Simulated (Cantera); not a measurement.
Reactions in the system Cr-H-N-O

Source: NASA polynomial tables (part measured, part estimated), evaluated in Cantera. Values are per mole of reaction as written; species without (g) are pure solids or liquids, kept so even where they would boil at 1 bar.

2 Cr2N + H(g) + N2O(g) ⇌ OH(g) + 4 CrN

```
T (K)  ΔH° (kJ)  ΔS° (J/K)  ΔG° (kJ)  log10 K
-----  --------  ---------  --------  -------
500      -474.3     -120.8    -413.9    43.24
650      -473.9     -120.1    -395.9    31.81
800      -474.4     -120.7    -377.8    24.67
950      -475.8     -122.3    -359.6    19.77
1100     -478.1     -124.5    -341.1    16.20
1250     -481.0     -127.0    -322.2    13.46
1400     -484.7     -129.8    -303.0    11.30
1550     -489.1     -132.8    -283.3     9.55
1700     -494.1     -135.9    -263.1     8.08
1850     -499.8     -139.1    -242.5     6.85
```

NO2(g) + Cr2O3 + 5 H2O(g) ⇌ Cr2N + 10 OH(g)

| T (K) | ΔH° (kJ) | ΔS° (J/K) | ΔG° (kJ) | log10 K |
|---|---|---|---|---|
| 500 | 2586.2 | 659.3 | 2256.5 | -235.73 |
| 650 | 2590.6 | 667.2 | 2157.0 | -173.33 |
| 800 | 2593.5 | 671.1 | 2056.6 | -134.28 |
| 950 | 2595.5 | 673.4 | 1955.7 | -107.53 |
| 1100 | 2597.1 | 675.0 | 1854.6 | -88.06 |
| 1250 | 2598.6 | 676.3 | 1753.2 | -73.26 |
| 1400 | 2599.9 | 677.3 | 1651.7 | -61.63 |
| 1550 | 2601.2 | 678.2 | 1550.0 | -52.24 |
| 1700 | 2602.6 | 679.0 | 1448.3 | -44.50 |
| 1850 | 2604.0 | 679.8 | 1346.3 | -38.01 |
